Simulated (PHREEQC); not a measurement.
PHREEQC input (ion-association model, wateq4f.dat):

```
SOLUTION_SPECIES
  PO4-3 + 3H+ = H3PO4  # constants of phreeqc.dat
    -log_k 21.721
    -delta_h -10.1 kJ
SOLUTION 1
  temp 89
  units mol/kgw
  pH 7 charge
  C(4) 0.0031
  K 0.0031
  P 3.8e-05
  N(-3) 7.6e-05
  Cl 0.24
  Na 0.24
END
```

Output:

```
Initial solution 1.

-----------------------------Solution composition------------------------------

	Elements           Molality       Moles

	C(4)              3.100e-03   3.100e-03
	Cl                2.400e-01   2.400e-01
	K                 3.100e-03   3.100e-03
	N(-3)             7.600e-05   7.600e-05
	Na                2.400e-01   2.400e-01
	P                 3.800e-05   3.800e-05

----------------------------Description of solution----------------------------

                                       pH  =   7.303      Charge balance
                                       pe  =   4.000
                        Activity of water  =   0.992
                 Ionic strength (mol/kgw)  =   2.429e-01
                       Mass of water (kg)  =   1.000e+00
                 Total alkalinity (eq/kg)  =   3.138e-03
                       Total CO2 (mol/kg)  =   3.100e-03
                       Temperature (°C)  =  89.00
                  Electrical balance (eq)  =   6.953e-17
 Percent error, 100*(Cat-|An|)/(Cat+|An|)  =   0.00
                               Iterations  =   8
                                  Total H  = 1.110155e+02
                                  Total O  = 5.551548e+01

----------------------------Distribution of species----------------------------

                                               Log       Log       Log    mole V
   Species          Molality    Activity  Molality  Activity     Gamma  cm³/mol

   OH-             1.078e-05   7.102e-06    -4.967    -5.149    -0.181     (0)
   H+              6.486e-08   4.981e-08    -7.188    -7.303    -0.115      0.00
   H2O             5.551e+01   9.917e-01     1.744    -0.004     0.000     18.65
C(4)          3.100e-03
   HCO3-           2.557e-03   1.806e-03    -2.592    -2.743    -0.151     (0)
   CO2             2.027e-04   2.144e-04    -3.693    -3.669     0.024     (0)
   NaCO3-          1.685e-04   1.190e-04    -3.773    -3.924    -0.151     (0)
   NaHCO3          1.614e-04   1.707e-04    -3.792    -3.768     0.024     (0)
   CO3-2           1.071e-05   2.666e-06    -4.970    -5.574    -0.604     (0)
Cl            2.400e-01
   Cl-             2.400e-01   1.594e-01    -0.620    -0.797    -0.178     (0)
H(0)          1.965e-26
   H2              9.827e-27   1.039e-26   -26.008   -25.983     0.024     (0)
K             3.100e-03
   K+              3.100e-03   2.059e-03    -2.509    -2.686    -0.178     (0)
   KHPO4-          3.897e-08   2.752e-08    -7.409    -7.560    -0.151     (0)
N(-3)         7.600e-05
   NH4+            5.739e-05   4.062e-05    -4.241    -4.391    -0.150     (0)
   NH3             1.861e-05   1.861e-05    -4.730    -4.730     0.000     (0)
Na            2.400e-01
   Na+             2.397e-01   1.681e-01    -0.620    -0.774    -0.154     (0)
   NaCO3-          1.685e-04   1.190e-04    -3.773    -3.924    -0.151     (0)
   NaHCO3          1.614e-04   1.707e-04    -3.792    -3.768     0.024     (0)
   NaHPO4-         3.181e-06   2.247e-06    -5.497    -5.648    -0.151     (0)
O(0)          7.251e-24
   O2              3.625e-24   3.834e-24   -23.441   -23.416     0.024     (0)
P             3.800e-05
   HPO4-2          2.898e-05   6.855e-06    -4.538    -5.164    -0.626     (0)
   H2PO4-          5.795e-06   4.093e-06    -5.237    -5.388    -0.151     (0)
   NaHPO4-         3.181e-06   2.247e-06    -5.497    -5.648    -0.151     (0)
   KHPO4-          3.897e-08   2.752e-08    -7.409    -7.560    -0.151     (0)
   PO4-3           4.557e-09   1.778e-10    -8.341    -9.750    -1.409     (0)
   H3PO4           5.319e-11   5.625e-11   -10.274   -10.250     0.024     (0)

------------------------------Saturation indices-------------------------------

  Phase               SI** log IAP   log K(362 K,   1 atm)

  CO2(g)           -1.73     -3.67   -1.94  CO2
  H2(g)           -22.61    -25.98   -3.38  H2
  H2O(g)           -0.15     -0.00    0.15  H2O
  Halite           -3.27     -1.57    1.70  NaCl
  Nahcolite        -3.45     -3.52   -0.07  NaHCO3
  Natron           -7.89     -7.16    0.73  Na2CO3:10H2O
  NH3(g)           -5.44     -4.73    0.71  NH3
  O2(g)           -20.30    -23.42   -3.11  O2
  Thermonatrite    -6.89     -7.13   -0.24  Na2CO3:H2O
  Trona            -7.52    -10.65   -3.13  NaHCO3:Na2CO3:2H2O

**For a gas, SI = log10(fugacity). Fugacity = pressure * phi / 1 atm.
  For ideal gases, phi = 1.
```

This is a speciation only: nothing precipitates in the calculation. Species that the database lacks are ignored. H3PO4, which wateq4f.dat lacks, is added to it with the constant of phreeqc.dat. Constants without temperature data keep their 25 °C values here. Rows of some solids may be left out of the saturation table. The pe isn't typed and stays at its default of 4, so the indices of metals, sulfur and redox gases mean little. Solids whose constants lack an enthalpy keep their 25 °C log K in the table.
